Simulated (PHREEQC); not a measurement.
0.73 mol of Pyrite (FeS2) reacts with 1 kg of water holding 0.04 mol H2SO4 at 25 °C by the database's rate law, with log area -0.1 (m² per mol), exponents 0.67, 0.5 (O2) and -0.11 (H+). O2 is buffered at 0.21 atm. No CO2 enters from the air. Only these solids could form: Fe(OH)3(a).

Equilibrium calculation in PHREEQC: ion-association model, phreeqc.dat.

```tsv
time (s)	pH	dissolved Fe (mol/kgw)	dissolved S (mol/kgw)
3750000	1.36	0.000315	0.0406
1.12e7	1.36	0.000946	0.0419
1.50e7	1.35	0.00126	0.0425
1.88e7	1.35	0.00158	0.0432
2.62e7	1.35	0.00220	0.0444
3.38e7	1.35	0.00283	0.0457
3.75e7	1.35	0.00315	0.0463
4.12e7	1.35	0.00346	0.0469
4.88e7	1.35	0.00409	0.0482
5.62e7	1.35	0.00471	0.0494
6.00e7	1.35	0.00503	0.0501
```
